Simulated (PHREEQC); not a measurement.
Na2HPO4 is added in steps, without added water, to 1 kg of water holding 0.0016 mol/kgw HF, 0.00035 mol/kgw H2SiF6, 0.0015 mol/kgw H3PO4 and 0.028 mol/kgw HCl, at 25 °C. Oxygen is held at 0.21 atm. No CO2 enters from the air. Only these solids could form: SiO2(a), Halite.

Base run: PHREEQC, ion-association model, phreeqc.dat. Each further column changes one thing. The table gives H2PO4- (mol/kgw).

```
Na2HPO4 added (mol)      base  HCl from 0.028 to 0.14 mol/kgw  HF from 0.0016 to 0.016 mol/kgw  temperature from 25 to 30 °C  no solid may form
-------------------  --------  ------------------------------  -------------------------------  ----------------------------  -----------------
0                    0.000362                      (withheld)                         0.000354                      0.000347           0.000362
0.002625              0.00113                      (withheld)                          0.00110                       0.00109            0.00113
0.004375              0.00176                        0.000462                          0.00171                       0.00170            0.00176
0.007                 0.00294                      (withheld)                          0.00284                       0.00285            0.00294
0.009625              0.00448                      (withheld)                          0.00430                       0.00437            0.00448
0.01137               0.00575                      (withheld)                          0.00548                       0.00562            0.00575
0.014                 0.00805                      (withheld)                          0.00760                       0.00792            0.00805
```

### Question
Fill in the missing entries.

### Answer

- 0, HCl from 0.028 to 0.14 mol/kgw: 0.000111
- 0.002625, HCl from 0.028 to 0.14 mol/kgw: 0.000317
- 0.007, HCl from 0.028 to 0.14 mol/kgw: 0.000694
- 0.009625, HCl from 0.028 to 0.14 mol/kgw: 0.000942
- 0.01137, HCl from 0.028 to 0.14 mol/kgw: 0.00112
- 0.014, HCl from 0.028 to 0.14 mol/kgw: 0.00140

SiF6-2 is the database's only silicon fluoride.
